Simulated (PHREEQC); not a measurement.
PHREEQC input (ion-association model, wateq4f.dat):

```
SOLUTION 1
  temp 25
  units mmol/kgw
  pH 7 charge
  S(6) 17.7
  Cu(2) 10
  B 19.6
END
```

Output (species under 1e-08 mol/kgw left out):

```
Initial solution 1.

-----------------------------Solution composition------------------------------

	Elements           Molality       Moles

	B                 1.960e-02   1.960e-02
	Cu(2)             1.000e-02   1.000e-02
	S(6)              1.770e-02   1.770e-02

----------------------------Description of solution----------------------------

                                       pH  =   2.044      Charge balance
                                       pe  =   4.000
                        Activity of water  =   0.999
                 Ionic strength (mol/kgw)  =   4.026e-02
                       Mass of water (kg)  =   1.000e+00
                 Total alkalinity (eq/kg)  =  -1.540e-02
                       Temperature (°C)  =  25.00
                  Electrical balance (eq)  =   3.677e-12
 Percent error, 100*(Cat-|An|)/(Cat+|An|)  =   0.00
                               Iterations  =   8
                                  Total H  = 1.110866e+02
                                  Total O  = 5.563582e+01

----------------------------Distribution of species----------------------------

                                               Log       Log       Log    mole V
   Species          Molality    Activity  Molality  Activity     Gamma  cm³/mol

   H+              1.048e-02   9.036e-03    -1.980    -2.044    -0.064      0.00
   H2O             5.551e+01   9.991e-01     1.744    -0.000     0.000     18.07
B             1.960e-02
   H3BO3           1.960e-02   1.978e-02    -1.708    -1.704     0.004     (0)
Cu(2)         1.000e-02
   Cu+2            6.752e-03   3.436e-03    -2.171    -2.464    -0.293     (0)
   CuSO4           3.248e-03   3.278e-03    -2.488    -2.484     0.004     (0)
S(6)          1.770e-02
   SO4-2           9.529e-03   4.672e-03    -2.021    -2.330    -0.309     (0)
   HSO4-           4.923e-03   4.105e-03    -2.308    -2.387    -0.079     (0)
   CuSO4           3.248e-03   3.278e-03    -2.488    -2.484     0.004     (0)

------------------------------Saturation indices-------------------------------

  Phase               SI** log IAP   log K(298 K,   1 atm)

  Antlerite        -9.84     -1.55    8.29  Cu3(OH)4SO4
  Brochantite     -15.26      0.08   15.34  Cu4(OH)6SO4
  Chalcanthite     -2.16     -4.80   -2.64  CuSO4:5H2O
  Cu(OH)2          -7.02      1.62    8.64  Cu(OH)2
  CuOCuSO4        -14.70     -3.17   11.53  CuO:CuSO4
  CuSO4            -7.80     -4.79    3.01  CuSO4
  H2(g)           -12.09    -15.24   -3.15  H2
  H2O(g)           -1.51     -0.00    1.51  H2O
  Langite         -16.71      0.08   16.79  Cu4(OH)6SO4:H2O
  O2(g)           -59.01    -61.90   -2.89  O2
  Tenorite         -6.00      1.62    7.62  CuO

**For a gas, SI = log10(fugacity). Fugacity = pressure * phi / 1 atm.
  For ideal gases, phi = 1.
```

Precipitation was switched off in this run. Rows of some solids may be left out of the saturation table. The pe isn't typed and stays at its default of 4, so the indices of metals, sulfur and redox gases mean little.
